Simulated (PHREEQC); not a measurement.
PHREEQC input (ion-association model, wateq4f.dat):

```
SOLUTION 1
  temp 75
  units mol/kgw
  pH 7 charge
  Cl 0.00116
  Pb 0.00058
  Br 0.078
  K 0.078
END
```

Output:

```
Initial solution 1.

-----------------------------Solution composition------------------------------

	Elements           Molality       Moles

	Br                7.800e-02   7.800e-02
	Cl                1.160e-03   1.160e-03
	K                 7.800e-02   7.800e-02
	Pb                5.800e-04   5.800e-04

----------------------------Description of solution----------------------------

                                       pH  =   5.961      Charge balance
                                       pe  =   4.000
                        Activity of water  =   0.997
                 Ionic strength (mol/kgw)  =   7.884e-02
                       Mass of water (kg)  =   1.000e+00
                 Total alkalinity (eq/kg)  =   1.136e-14
                       Temperature (°C)  =  75.00
                  Electrical balance (eq)  =   2.029e-12
 Percent error, 100*(Cat-|An|)/(Cat+|An|)  =   0.00
                               Iterations  =   5
                                  Total H  = 1.110124e+02
                                  Total O  = 5.550622e+01

----------------------------Distribution of species----------------------------

                                               Log       Log       Log    mole V
   Species          Molality    Activity  Molality  Activity     Gamma  cm³/mol

   H+              1.333e-06   1.095e-06    -5.875    -5.961    -0.086      0.00
   OH-             2.338e-07   1.778e-07    -6.631    -6.750    -0.119     (0)
   H2O             5.551e+01   9.973e-01     1.744    -0.001     0.000     18.48
Br            7.800e-02
   Br-             7.755e-02   6.014e-02    -1.110    -1.221    -0.110     (0)
   PbBr+           4.365e-04   3.385e-04    -3.360    -3.470    -0.110     (0)
   PbBr2           4.653e-06   4.739e-06    -5.332    -5.324     0.008     (0)
Cl            1.160e-03
   Cl-             1.154e-03   8.795e-04    -2.938    -3.056    -0.118     (0)
   PbCl+           6.209e-06   4.815e-06    -5.207    -5.317    -0.110     (0)
   PbCl2           2.962e-09   3.016e-09    -8.528    -8.521     0.008     (0)
   PbCl3-          3.539e-12   2.744e-12   -11.451   -11.562    -0.110     (0)
   PbCl4-2         4.441e-15   1.606e-15   -14.352   -14.794    -0.442     (0)
H(0)          1.088e-23
   H2              5.440e-24   5.540e-24   -23.264   -23.256     0.008     (0)
K             7.800e-02
   K+              7.800e-02   5.946e-02    -1.108    -1.226    -0.118     (0)
O(0)          1.748e-32
   O2              8.741e-33   8.901e-33   -32.058   -32.051     0.008     (0)
Pb            5.800e-04
   PbBr+           4.365e-04   3.385e-04    -3.360    -3.470    -0.110     (0)
   Pb+2            1.315e-04   4.756e-05    -3.881    -4.323    -0.442     (0)
   PbCl+           6.209e-06   4.815e-06    -5.207    -5.317    -0.110     (0)
   PbBr2           4.653e-06   4.739e-06    -5.332    -5.324     0.008     (0)
   PbOH+           1.089e-06   8.448e-07    -5.963    -6.073    -0.110     (0)
   Pb2OH+3         8.865e-09   8.995e-10    -8.052    -9.046    -0.994     (0)
   PbCl2           2.962e-09   3.016e-09    -8.528    -8.521     0.008     (0)
   Pb(OH)2         2.940e-10   2.994e-10    -9.532    -9.524     0.008     (0)
   Pb3(OH)4+2      1.663e-10   6.017e-11    -9.779   -10.221    -0.442     (0)
   PbCl3-          3.539e-12   2.744e-12   -11.451   -11.562    -0.110     (0)
   PbCl4-2         4.441e-15   1.606e-15   -14.352   -14.794    -0.442     (0)
   Pb(OH)3-        4.038e-15   3.131e-15   -14.394   -14.504    -0.110     (0)
   Pb(OH)4-2       1.807e-20   6.535e-21   -19.743   -20.185    -0.442     (0)

------------------------------Saturation indices-------------------------------

  Phase               SI** log IAP   log K(348 K,   1 atm)

  Cotunnite        -6.25    -10.43   -4.18  PbCl2
  H2(g)           -19.92    -23.26   -3.34  H2
  H2O(g)           -0.40     -0.00    0.40  H2O
  Litharge         -3.40      7.60   11.00  PbO
  Massicot         -3.55      7.60   11.14  PbO
  Minium          -20.16     42.71   62.87  Pb3O4
  O2(g)           -28.95    -32.05   -3.10  O2
  Pb(OH)2           0.92      7.60    6.68  Pb(OH)2
  Pb2O(OH)2       -11.01     15.19   26.20  PbO:Pb(OH)2
  Pb2O3           -25.93     35.11   61.04  Pb2O3
  PbMetal         -16.63    -12.32    4.31  Pb
  PbO:0.3H2O       -5.38      7.60   12.98  PbO:0.33H2O
  Plattnerite     -14.34     27.52   41.85  PbO2

**For a gas, SI = log10(fugacity). Fugacity = pressure * phi / 1 atm.
  For ideal gases, phi = 1.
```

This is a speciation only: nothing precipitates in the calculation. Examples of supersaturated solids here: Pb(OH)2. Others may be too. At this temperature some constants are extrapolated from 25 °C, and those without enthalpy data are left unchanged. Rows of some solids may be left out of the saturation table. The pe isn't typed and stays at its default of 4, so the indices of metals, sulfur and redox gases mean little. Solids whose constants lack an enthalpy keep their 25 °C log K in the table.
